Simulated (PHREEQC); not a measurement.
## Spent oxide etchant: speciation

Consider water at 25 °C with 2.7 mmol/kgw NH4HF2, 0.8 mmol/kgw H2SiF6, 1.35 mmol/kgw HBF4 and 3.7 mmol/kgw H2SO4. Closed to the air; pH follows from the charge balance.

Equilibrium calculation in PHREEQC: ion-association model, phreeqc.dat.

**Question.** Give the saturation index SI = log(IAP/K) of Chalcedony (SiO2), SiO2(a) (SiO2), Quartz (SiO2), before anything precipitates. Which could form?

**Answer.** Chalcedony -1.73; SiO2(a) -2.57; Quartz -1.30. All of them are undersaturated. (pH 2.20.)

SiF6-2 is the database's only silicon fluoride. Real BF4- forms and hydrolyses slowly; the run takes it at equilibrium.
